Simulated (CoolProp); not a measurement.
A single-stage vapour-compression cycle with CF3OCH3 (HFE-143m): evaporating at 278.15 K (dew point), condensing at 329.15 K (bubble point), superheat 8 K, subcooling 0 K, compressor efficiency 0.9, no pressure losses. Each further row changes one setting.

The numbers come from the reference Helmholtz-energy equation of state, Akasaka 2012 in CoolProp.

| case | cooling COP | pressure ratio | discharge temperature (K) | refrigerating effect (kJ/kg) | volumetric capacity (kJ/m³) |
|---|---|---|---|---|---|
| as stated | 3.57 | 4.26 | 340.0 | 125 | 1770 |
| evaporating temperature 283.15 K | 4.15 | 3.60 | 339.5 | 129 | 2140 |
| condensing temperature 324.15 K | 4.14 | 3.77 | 334.9 | 134 | 1890 |
| subcooling 5 K | 3.80 | 4.26 | 340.0 | 134 | 1890 |
| superheat 18 K | 3.66 | 4.26 | 349.5 | 135 | 1820 |
| compressor efficiency 0.8 | 3.18 | 4.26 | 343.5 | 125 | 1770 |
